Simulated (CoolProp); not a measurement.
The fluid at 293.15 K and 1.08 MPa flows at 23 m/s in a round tube of 25 mm bore and 15 µm roughness, fully developed (64/Re and Nu = 3.66 if laminar; Colebrook and Gnielinski if turbulent). The same conditions are run with several fluids, on thermodynamics alone (safety and materials aside).

The numbers come from the reference Helmholtz-energy equation of state of each fluid (n-dodecane: Lemmon 2004; p-xylene: Zhou 2012; R236EA: Rui 2013; R1234yf: Lemmon 2022; n-heptane: Span 2003) in CoolProp.

| fluid | Reynolds number | Darcy friction factor | pressure drop (Pa/m) | heat-transfer coefficient (W/(m² K)) | mass flow (kg/h) |
|---|---|---|---|---|---|
| n-dodecane | 286000 | 0.0188 | 149000 | 16000 | 30500 |
| p-xylene | 762000 | 0.0180 | 164000 | 25800 | 35000 |
| R236EA | 1990000 | 0.0176 | 270000 | 37300 | 58800 |
| R1234yf | 4090000 | 0.0175 | 206000 | 44700 | 45200 |
| n-heptane | 945000 | 0.0179 | 129000 | 29000 | 27800 |

Transport values come from each fluid's own correlations; those of R236EA, R1234yf are estimates that may be off by 10 % or more.
